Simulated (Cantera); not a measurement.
Charge: 1 mol SiH4, 0.0081 mol C2H2, 290 mol H2.

Equilibrium computed with Cantera from the NASA thermochemical tables; the gas is ideal and each condensed phase is pure. Candidate condensed phases: C, C6H6, C7H8, C8H18, Si, SiC; 87 gas species. Mutual solubility and eutectic melting of coexisting phases are not modelled. Kinetics and transport are ignored.

**Question.** What condenses at these points (T in K, P in Pa): (2273, 460); (2373, 100000); (1573, 22000); (2473, 1000); (1973, 460); (1873, 220); (1773, 10000)?

**Answer.** 
```
T (K)  P in Pa  condensed phases  Si condensed (%)
-----  -------  ----------------  ----------------
2273       460          gas only               0.0
2373    100000                Si               8.9
1573     22000          Si + SiC              99.9
2473      1000          gas only               0.0
1973       460          gas only               0.0
1873       220               SiC               0.2
1773     10000          Si + SiC              98.4
```
